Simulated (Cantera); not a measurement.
An isothermal, constant-pressure homogeneous reactor starts with 1.36 % C₂H₆, 1.36 % O₂, 97.3 % N₂, equivalence ratio 3.5, at 1075 K and 1.78 atm.

Cantera simulation using GRI-Mech 3.0 (53 species, 325 reactions); the numbers are that mechanism's predictions, not measurements.

x: mole fraction; the columns are a selection and need not sum to one.

```tsv
t (s)	x C₂H₆	x O₂	x N₂O	x CH₄	x H	x HCN
0.000300	0.0136	0.0136	<1e-12	(withheld)	3.78e-10	<1e-12
0.000609	0.0136	0.0136	<1e-12	(withheld)	6.49e-10	<1e-12
0.00124	0.0136	0.0136	<1e-12	(withheld)	9.81e-10	<1e-12
0.00251	0.0136	0.0136	2.92e-12	(withheld)	1.35e-9	<1e-12
0.00510	0.0136	0.0136	1.36e-11	(withheld)	2.01e-9	<1e-12
0.0104	0.0136	0.0136	5.59e-11	(withheld)	3.80e-9	<1e-12
0.0211	0.0135	0.0136	2.15e-10	(withheld)	9.39e-9	<1e-12
0.0428	0.0130	0.0134	8.32e-10	(withheld)	3.28e-8	<1e-12
0.0868	0.00308	0.00697	4.35e-9	(withheld)	2.33e-6	1.84e-11
0.176	0.000294	0.000245	5.61e-9	(withheld)	2.87e-7	1.91e-10
0.358	0.000167	4.08e-5	5.51e-9	0.00218	8.93e-8	1.97e-10
0.727	0.000120	1.07e-5	5.33e-9	0.00230	3.69e-8	1.98e-10
1.48	9.66e-5	2.94e-6	5.07e-9	0.00235	2.04e-8	1.98e-10
3.00	8.18e-5	5.56e-7	4.65e-9	0.00238	1.46e-8	1.98e-10
```

### Question
Complete the blanks.

### Answer

- 0.000300, x CH₄: 4.75e-8
- 0.000609, x CH₄: 1.58e-7
- 0.00124, x CH₄: 4.42e-7
- 0.00251, x CH₄: 1.00e-6
- 0.00510, x CH₄: 1.91e-6
- 0.0104, x CH₄: 3.28e-6
- 0.0211, x CH₄: 5.25e-6
- 0.0428, x CH₄: 8.16e-6
- 0.0868, x CH₄: 0.000238
- 0.176, x CH₄: 0.00182
